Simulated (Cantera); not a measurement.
# Dilute partial oxidation

An isothermal, constant-pressure homogeneous reactor starts with 0.249 % C2H4, 0.229 % O2, 99.5 % N2, equivalence ratio 3.3, at 975 K and 12.0 bar.

Model: GRI-Mech 3.0 (53 species, 325 reactions), integrated in Cantera. GRI-Mech 3.0 was tuned for natural gas; its chemistry of ethylene as a main component is partial and can be far from experiment. The pressure lies above the range GRI-Mech 3.0 was tuned for (to about 10 atm). Below about 1000 K GRI-Mech 3.0 lacks low-temperature oxidation paths.

```csv
t (s),x C2H4,x O2,x CH2CO,x NO,x NO2,x N2O,x CH4
6.00e-5,0.00249,0.00229,<1e-12,<1e-12,<1e-12,<1e-12,<1e-12
0.000175,0.00249,0.00229,<1e-12,<1e-12,<1e-12,<1e-12,<1e-12
0.000513,0.00249,0.00229,<1e-12,<1e-12,<1e-12,<1e-12,<1e-12
0.00150,0.00249,0.00229,<1e-12,<1e-12,<1e-12,<1e-12,<1e-12
0.00438,0.00249,0.00229,<1e-12,<1e-12,<1e-12,<1e-12,<1e-12
0.0128,0.00249,0.00229,<1e-12,<1e-12,<1e-12,<1e-12,<1e-12
0.0375,0.00249,0.00229,<1e-12,<1e-12,<1e-12,<1e-12,<1e-12
0.110,0.00249,0.00229,<1e-12,<1e-12,<1e-12,<1e-12,<1e-12
0.320,0.00249,0.00229,1.42e-12,<1e-12,<1e-12,<1e-12,<1e-12
0.936,0.00249,0.00229,7.02e-11,<1e-12,<1e-12,<1e-12,4.14e-11
2.74,0.000989,3.51e-6,6.28e-5,1.13e-12,<1e-12,3.29e-9,0.000150
8.00,0.000980,2.13e-7,3.81e-5,<1e-12,<1e-12,3.11e-9,0.000181
23.4,0.000970,3.15e-9,1.72e-5,<1e-12,<1e-12,2.63e-9,0.000207
68.4,0.000950,<1e-12,2.38e-6,<1e-12,<1e-12,1.62e-9,0.000228
200,0.000921,<1e-12,1.90e-8,<1e-12,<1e-12,3.97e-10,0.000238
```
x: mole fraction; the columns are a selection and need not sum to one.

Equilibrium at this temperature and pressure: C2H4 2.82e-8, O2 <1e-12, CH2CO 1.37e-11, NO <1e-12, NO2 <1e-12, N2O <1e-12, CH4 0.000413 (gas phase only).
